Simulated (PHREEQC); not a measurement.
Solution (25 °C): 0.0039 mol/kgw (NH4)2HPO4 and 0.0116 mol/kgw (CH3)4NCl. Closed to the air; pH follows from the charge balance.

Model: ion-association model, wateq4f.dat, run in PHREEQC.

Problem. The ionic strength comes out as 0.0226 mol/kgw. What activity coefficients do NH4+, OH-, HPO4-2, Cl-, H2PO4- get?

Solution. NH4+ 0.86, OH- 0.86, HPO4-2 0.57, Cl- 0.86, H2PO4- 0.87.

Precipitation was switched off in this run. (CH3)4N+ isn't in the database: it is added as a free cation with an ion size of 4 Å. H3PO4, which wateq4f.dat lacks, is added to it with the constant of phreeqc.dat.
